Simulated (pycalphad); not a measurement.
Computed with pycalphad from the COST 507 light-alloy database (1999), at 1 atm. The data set is of 1999 and partly superseded.

Task: Which phases does Cr-89 at.% Cu hold at 480 °C, with what compositions and amounts?

Result: BCC_A2 with <0.01 at.% Cu and FCC_A1 with >99.99 at.% Cu. The lever rule gives (89 − 0.0)/(100.0 − 0.0) = 0.89 of FCC_A1 and 0.11 of BCC_A2.

Task: Which phases does Cr-76 at.% Cu hold at 1050 °C, with what compositions and amounts?

Result: BCC_A2 with <0.01 at.% Cu and FCC_A1 with 99.31 at.% Cu. The lever rule gives (76 − 0.0)/(99.3 − 0.0) = 0.77 of FCC_A1 and 0.23 of BCC_A2.

Task: Which phases does Cr-36 at.% Cu hold at 1272 °C, with what compositions and amounts?

Result: BCC_A2 with <0.01 at.% Cu and LIQUID with 95.1 at.% Cu. The lever rule gives (36 − 0.0)/(95.1 − 0.0) = 0.38 of LIQUID and 0.62 of BCC_A2.

Task: Which phases does Cr-16 at.% Cu hold at 1082 °C, with what compositions and amounts?

Result: BCC_A2 with <0.01 at.% Cu and LIQUID with 98.1 at.% Cu. The lever rule gives (16 − 0.0)/(98.1 − 0.0) = 0.16 of LIQUID and 0.84 of BCC_A2.

FCC_A1 is fcc; BCC_A2 is bcc.
